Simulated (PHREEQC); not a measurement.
PHREEQC input (ion-association model, wateq4f.dat):

```
SOLUTION 1
  temp 74
  units mmol/kgw
  pH 7 charge
  F 12.072
  Na 0.072
  Si 0.009
END
```

Output:

```
Initial solution 1.

-----------------------------Solution composition------------------------------

	Elements           Molality       Moles

	F                 1.207e-02   1.207e-02
	Na                7.200e-05   7.200e-05
	Si                9.000e-06   9.000e-06

----------------------------Description of solution----------------------------

                                       pH  =   2.791      Charge balance
                                       pe  =   4.000
                        Activity of water  =   1.000
                 Ionic strength (mol/kgw)  =   1.779e-03
                       Mass of water (kg)  =   1.000e+00
                 Total alkalinity (eq/kg)  =  -1.200e-02
                       Temperature (°C)  =  74.00
                  Electrical balance (eq)  =  -5.082e-19
 Percent error, 100*(Cat-|An|)/(Cat+|An|)  =  -0.00
                               Iterations  =  17
                                  Total H  = 1.110244e+02
                                  Total O  = 5.550622e+01

----------------------------Distribution of species----------------------------

                                               Log       Log       Log    mole V
   Species          Molality    Activity  Molality  Activity     Gamma  cm³/mol

   H+              1.700e-03   1.619e-03    -2.770    -2.791    -0.021      0.00
   OH-             1.212e-10   1.150e-10    -9.917    -9.939    -0.023     (0)
   H2O             5.551e+01   9.998e-01     1.744    -0.000     0.000     18.47
F             1.207e-02
   HF              1.012e-02   1.012e-02    -1.995    -1.995     0.000     (0)
   F-              1.683e-03   1.598e-03    -2.774    -2.797    -0.023     (0)
   HF2-            7.406e-05   7.030e-05    -4.130    -4.153    -0.023     (0)
   H2F2            3.921e-05   3.922e-05    -4.407    -4.406     0.000     (0)
   SiF6-2          7.338e-06   5.982e-06    -5.134    -5.223    -0.089     (0)
   NaF             6.279e-08   6.281e-08    -7.202    -7.202     0.000     (0)
H(0)          2.441e-17
   H2              1.220e-17   1.221e-17   -16.914   -16.913     0.000     (0)
Na            7.200e-05
   Na+             7.194e-05   6.833e-05    -4.143    -4.165    -0.022     (0)
   NaF             6.279e-08   6.281e-08    -7.202    -7.202     0.000     (0)
O(0)          0.000e+00
   O2              0.000e+00   0.000e+00   -44.972   -44.972     0.000     (0)
Si            9.000e-06
   SiF6-2          7.338e-06   5.982e-06    -5.134    -5.223    -0.089     (0)
   H4SiO4          1.662e-06   1.662e-06    -5.779    -5.779     0.000     (0)
   H3SiO4-         5.674e-13   5.388e-13   -12.246   -12.269    -0.022     (0)
   H2SiO4-2        3.029e-22   2.472e-22   -21.519   -21.607    -0.088     (0)

------------------------------Saturation indices-------------------------------

  Phase               SI** log IAP   log K(347 K,   1 atm)

  Chalcedony       -2.72     -5.78   -3.06  SiO2
  Cristobalite     -2.76     -5.78   -3.02  SiO2
  H2(g)           -13.58    -16.91   -3.33  H2
  H2O(g)           -0.42     -0.00    0.42  H2O
  O2(g)           -41.88    -44.97   -3.10  O2
  Quartz           -2.42     -5.78   -3.36  SiO2
  Silicagel        -3.22     -5.78   -2.56  SiO2
  SiO2(a)          -3.41     -5.78   -2.37  SiO2

**For a gas, SI = log10(fugacity). Fugacity = pressure * phi / 1 atm.
  For ideal gases, phi = 1.
```

This is a speciation only: nothing precipitates in the calculation. Constants without temperature data keep their 25 °C values here. SiF6-2 is the database's only silicon fluoride. Rows of some solids may be left out of the saturation table. The pe isn't typed and stays at its default of 4, so the indices of metals, sulfur and redox gases mean little. Solids whose constants lack an enthalpy keep their 25 °C log K in the table.
